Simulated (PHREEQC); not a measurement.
PHREEQC input (ion-association model, phreeqc.dat):

```
SOLUTION 1
  temp 20
  units mol/kgw
  pH 7 charge
  Cl 0.0092
  Cu(2) 0.0046
  N(5) 0.032
END
```

Output (species under 1e-12 mol/kgw left out):

```
Initial solution 1.

-----------------------------Solution composition------------------------------

	Elements           Molality       Moles

	Cl                9.200e-03   9.200e-03
	Cu(2)             4.600e-03   4.600e-03
	N(5)              3.200e-02   3.200e-02

----------------------------Description of solution----------------------------

                                       pH  =   1.561      Charge balance
                                       pe  =   4.000
    Specific Conductance (µS/cm,  20°C)  = 11367
                        Density (g/cm³)  =   0.99986
                               Volume (L)  =   1.00278
                        Activity of water  =   0.999
                 Ionic strength (mol/kgw)  =   4.571e-02
                       Mass of water (kg)  =   1.000e+00
                 Total alkalinity (eq/kg)  =  -3.200e-02
                       Temperature (°C)  =  20.00
                  Electrical balance (eq)  =   2.978e-12
 Percent error, 100*(Cat-|An|)/(Cat+|An|)  =   0.00
                               Iterations  =   8
                                  Total H  = 1.110444e+02
                                  Total O  = 5.560222e+01

----------------------------Distribution of species----------------------------

                                               Log       Log       Log    mole V
   Species          Molality    Activity  Molality  Activity     Gamma  cm³/mol

   H+              3.200e-02   2.747e-02    -1.495    -1.561    -0.066      0.00
   H2O             5.551e+01   9.987e-01     1.744    -0.001     0.000     18.05
Cl            9.200e-03
   Cl-             9.156e-03   7.521e-03    -2.038    -2.124    -0.085     18.07
   CuCl+           4.332e-05   3.567e-05    -4.363    -4.448    -0.084      2.20
   CuCl2           1.349e-07   1.364e-07    -6.870    -6.865     0.005     24.79
   CuCl3-          4.039e-12   3.325e-12   -11.394   -11.478    -0.084     (0)
Cu(2)         4.600e-03
   Cu+2            4.557e-03   2.260e-03    -2.341    -2.646    -0.305    -26.12
   CuCl+           4.332e-05   3.567e-05    -4.363    -4.448    -0.084      2.20
   CuCl2           1.349e-07   1.364e-07    -6.870    -6.865     0.005     24.79
   CuOH+           9.981e-10   8.217e-10    -9.001    -9.085    -0.084     (0)
   CuCl3-          4.039e-12   3.325e-12   -11.394   -11.478    -0.084     (0)
N(5)          3.200e-02
   NO3-            3.200e-02   2.605e-02    -1.495    -1.584    -0.089     29.15

------------------------------Saturation indices-------------------------------

  Phase               SI** log IAP   log K(293 K,   1 atm)

  H2(g)           -11.16    -14.25   -3.09  H2
  H2O(g)           -1.63     -0.00    1.63  H2O
  O2(g)           -62.67    -65.52   -2.85  O2

**For a gas, SI = log10(fugacity). Fugacity = pressure * phi / 1 atm.
  For ideal gases, phi = 1.
```

This is a speciation only: nothing precipitates in the calculation. Rows of some solids may be left out of the saturation table. The pe isn't typed and stays at its default of 4, so the indices of metals, sulfur and redox gases mean little.
